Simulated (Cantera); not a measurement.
Input: 1 mol acetone, 0.12 mol CO2, 46 mol H2, at 2950 K and 0.100 bar.

Cantera equilibrium calculation (NASA polynomials, part measured and part estimated; ideal gas, pure solids and liquids). Candidate condensed phases: C, C6H6, C7H8, C8H18, H2O; 110 gas species. The feed counts by its element totals alone. Rates play no part.

Base state: H2 0.626, H 0.338, CO 0.0205, C2H2 (acetylene) 0.0132, C2H 0.00114, C3 0.000448, C 0.000196, C4H2 0.000116 (mole fractions); condensed: gas only.

What changes in the equilibrium state with this change: acetone replaced by CH4?


```
species             before     after
----------------  --------  --------
H2                   0.626     0.645
H                    0.338     0.343
C2H2 (acetylene)    0.0132   0.00657
CO                  0.0205   0.00412
C4H2              0.000116   2.79e-5
C3                0.000448  0.000150
```

What changes in the equilibrium state with this change: CO2 from 0.12 to 3.7 mol?


```json
[
 {"species": "H2", "before": "0.626", "after": "0.556"},
 {"species": "H", "before": "0.338", "after": "0.318"},
 {"species": "CO", "before": "0.0205", "after": "0.100"},
 {"species": "H2O", "before": "1.96e-8", "after": "0.0201"},
 {"species": "C2H2 (acetylene)", "before": "0.0132", "after": "<1e-9"},
 {"species": "O", "before": "1.12e-9", "after": "0.00130"},
 {"species": "C2H", "before": "0.00114", "after": "<1e-9"}
]
```
